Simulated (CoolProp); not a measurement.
The fluid at 457.3 K and 0.428 MPa is throttled through a valve to 0.262 MPa with no heat exchange. The same conditions are run with several fluids, on thermodynamics alone (safety and materials aside).

Computed with CoolProp (reference Helmholtz-energy equation of state of each fluid (hexamethyldisiloxane (MM): Thol 2016; hydrogen chloride: Thol 2018; n-perfluoropentane: Gao 2022; 1-butene: Lemmon 2005; R152A: Outcalt 1996)).

| fluid | temperature change (K) | final density (kg/m³) |
|---|---|---|
| hexamethyldisiloxane (MM) | … | … |
| hydrogen chloride | -1.1 | … |
| n-perfluoropentane | -1.1 | … |
| 1-butene | -1.2 | … |
| R152A | -1.2 | … |

Question: Fill in the missing entries.

Answer: 
- hexamethyldisiloxane (MM), temperature change (K): -2.5
- hexamethyldisiloxane (MM), final density (kg/m³): 12.3
- hydrogen chloride, final density (kg/m³): 2.53
- n-perfluoropentane, final density (kg/m³): 20.6
- 1-butene, final density (kg/m³): 3.94
- R152A, final density (kg/m³): 4.62
